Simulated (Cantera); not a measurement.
Source: NASA polynomial tables (part measured, part estimated), evaluated in Cantera. Values are per mole of reaction as written; species without (g) are pure solids or liquids, kept so even where they would boil at 1 bar. ZrN: taken at fixed stoichiometry.

Zr + 2 N₂O(g) → ZrO₂(g) + 2 N₂(g), with ΔH° = -449.4 kJ and ΔS° = 178.1 J/K at 300 K.

Question: How far is the shortcut ΔG° ≈ ΔH°(300 K) − T·ΔS°(300 K) from the full temperature-dependent value at 950, 1050, 1150, 1250, 1350, 1450, 1550, 1650 K?

Answer: 
```tsv
T (K)	shortcut (kJ)	full (kJ)	difference (kJ)	difference in log10 K	condensed phases
950	-618.6	-616.0	-2.5	0.14	Zr(α)
1050	-636.4	-632.7	-3.6	0.18	Zr(α)
1150	-654.2	-649.2	-5.0	0.23	Zr(β)
1250	-672.0	-665.2	-6.8	0.28	Zr(β)
1350	-689.8	-681.1	-8.7	0.34	Zr(β)
1450	-707.6	-696.8	-10.8	0.39	Zr(β)
1550	-725.4	-712.3	-13.1	0.44	Zr(β)
1650	-743.2	-727.8	-15.5	0.49	Zr(β)
```
The shortcut ignores heat capacities and the phase changes listed.
